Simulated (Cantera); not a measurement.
Reactions in the system H-Hg-N-O

Standard-state values (1 bar) from the NASA 1993 polynomials, evaluated with Cantera. Values are per mole of reaction as written; species without (g) are pure solids or liquids, kept so even where they would boil at 1 bar.

2 NO(g) + 3 H₂(g) + 2 Hg(g) → 2 NH₃(g) + 2 HgO

| T (K) | ΔH° (kJ) | ΔS° (J/K) | ΔG° (kJ) | log10 K |
|---|---|---|---|---|
| 423 | -581.3 | -644.7 | -308.6 | 38.11 |
| 473 | -581.8 | -645.8 | -276.3 | 30.52 |
| 523 | -582.0 | -646.2 | -244.0 | 24.37 |
| 573 | -581.9 | -646.0 | -211.7 | 19.30 |
| 623 | -581.5 | -645.4 | -179.4 | 15.04 |
| 673 | -581.0 | -644.6 | -147.2 | 11.42 |
| 723 | -580.2 | -643.5 | -115.0 | 8.31 |
| 773 | -579.3 | -642.2 | -82.8 | 5.60 |
| 823 | -578.2 | -640.9 | -50.8 | 3.22 |
